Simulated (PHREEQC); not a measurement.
Predominance of Fe at 25 °C: total Fe 0.001 mol/kgw, in an inert sodium salt; pH is set by adding NaOH or an inert acid, and the ionic strength runs from 0.10 to 0.25 mol/kgw over the map. No CO2 enters from the air. The second axis is pe, inside the stability field of water, with full redox equilibrium. Solids allowed: Hematite, Magnetite. Others were left out.  Each point names the form that holds most of the Fe.

Model: ion-association model, wateq4f.dat, run in PHREEQC.

**Question.** Which form predominates at each of these points? (1) pH 10, pe -8 (Eh -0.47 V); (2) pH 1, pe 1 (Eh 0.06 V); (3) pH 6, pe 13 (Eh 0.77 V); (4) pH 11, pe -9 (Eh -0.53 V); (5) pH 5, pe 9 (Eh 0.53 V); (6) pH 3, pe -1 (Eh -0.06 V).

**Answer.** (1) Magnetite (solid); (2) Fe+2; (3) Hematite (solid); (4) Magnetite (solid); (5) Hematite (solid); (6) Fe+2.

Phases and species missing from the database can't appear, and slow reactions may keep a real system off this map.  Solid Fe(OH)2 and iron metal are not in the database.
